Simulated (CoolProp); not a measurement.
The fluid at 373.14 K and 0.442 MPa is throttled through a valve to 0.111 MPa with no heat exchange. The same conditions are run with several fluids, on thermodynamics alone (safety and materials aside).

Computed with CoolProp (reference Helmholtz-energy equation of state of each fluid (CF4 (R14): Platzer 1990; R1234ze(Z): Akasaka 2019; R13: Platzer 1990; R11: Jacobsen 1992; neopentane: Lemmon 2006)). The equations of Platzer and Polt are older, rougher fits.

Task: Rank CF4 (R14), R1234ze(Z), R13, R11, neopentane by temperature change (K), highest first.

Result: CF4 (R14) (-1.1), R13 (-2.1), neopentane (-4.2), R1234ze(Z) (-6.1), R11 (-6.7)

| fluid | final density (kg/m³) |
|---|---|
| CF4 (R14) | 3.16 |
| R1234ze(Z) | 4.23 |
| R13 | 3.78 |
| R11 | 5.10 |
| neopentane | 2.66 |
